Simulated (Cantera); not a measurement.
A perfectly stirred reactor is fed with C2H6 : O2 : N2 = 1 : 5.56 : 20.9 (molar parts), equivalence ratio 0.63, at 2.17 atm; it is adiabatic with a 475 K inlet, and is followed from long to short residence time, starting on the burning branch (τ in s: 0.16, 0.062, 0.024, 0.009, 0.0035, 0.0013, 0.00051, 0.00019, 7.4e-05, 2.9e-05, 1.1e-05).

Cantera simulation using GRI-Mech 3.0 (53 species, 325 reactions); the numbers are that mechanism's predictions, not measurements.

**Question.** Predict: blow-out, bracketed by the residence times tried; x(C2H6) at τ = 0.160 s; x(O2) at τ = 0.160 s; x(N2O) at τ = 0.160 s; x(CO2) at τ = 0.160 s; x(NO) at τ = 0.160 s; x(C2H6) at τ = 1.30 ms; x(O2) at τ = 1.30 ms; x(N2O) at τ = 1.30 ms; x(CO2) at τ = 1.30 ms; x(NO) at τ = 1.30 ms.

**Answer.** 
```json
{
 "blow_out_bracketed_by_the_residence_times_tried": "burning at 0.190 ms, out at 74.0 µs",
 "x(C2H6) at τ = 0.160 s": "4.20e-7",
 "x(O2) at τ = 0.160 s": "0.0735",
 "x(N2O) at τ = 0.160 s": "4.29e-7",
 "x(CO2) at τ = 0.160 s": "0.0713",
 "x(NO) at τ = 0.160 s": "7.29e-5",
 "x(C2H6) at τ = 1.30 ms": "1.47e-5",
 "x(O2) at τ = 1.30 ms": "0.0748",
 "x(N2O) at τ = 1.30 ms": "1.04e-6",
 "x(CO2) at τ = 1.30 ms": "0.0668",
 "x(NO) at τ = 1.30 ms": "1.64e-5"
}
```
